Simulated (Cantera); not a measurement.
A perfectly stirred reactor is fed with C2H4 : O2 : N2 = 1 : 4.92 : 18.5 (molar parts), at 5.00 bar; it is adiabatic with a 798 K inlet, and is followed from long to short residence time, starting on the burning branch (τ in s: 0.083, 0.039, 0.018, 0.0084, 0.0039, 0.0018, 0.00086, 0.0004, 0.00019, 8.8e-05).

Cantera simulation using GRI-Mech 3.0 (53 species, 325 reactions); the numbers are that mechanism's predictions, not measurements. GRI-Mech 3.0 was tuned for natural gas; its chemistry of ethylene as a main component is partial and can be far from experiment.

Q: Predict: blow-out, bracketed by the residence times tried; x(C2H4) at τ = 83.0 ms; x(O2) at τ = 83.0 ms; x(CH2CO) at τ = 83.0 ms; x(CO) at τ = 83.0 ms; x(H2) at τ = 83.0 ms; x(C2H4) at τ = 1.80 ms; x(O2) at τ = 1.80 ms; x(CH2CO) at τ = 1.80 ms; x(CO) at τ = 1.80 ms; x(H2) at τ = 1.80 ms.

A: 
```
Quantity                                                                          Result
------------------------------------------------  --------------------------------------
blow-out, bracketed by the residence times tried  burning at 88.0 µs, the shortest tried
x(C2H4) at τ = 83.0 ms                                                           4.92e-7
x(O2) at τ = 83.0 ms                                                              0.0767
x(CH2CO) at τ = 83.0 ms                                                          1.62e-7
x(CO) at τ = 83.0 ms                                                            0.000907
x(H2) at τ = 83.0 ms                                                            0.000166
x(C2H4) at τ = 1.80 ms                                                           1.34e-5
x(O2) at τ = 1.80 ms                                                              0.0786
x(CH2CO) at τ = 1.80 ms                                                          6.33e-6
x(CO) at τ = 1.80 ms                                                             0.00279
x(H2) at τ = 1.80 ms                                                            0.000407
```
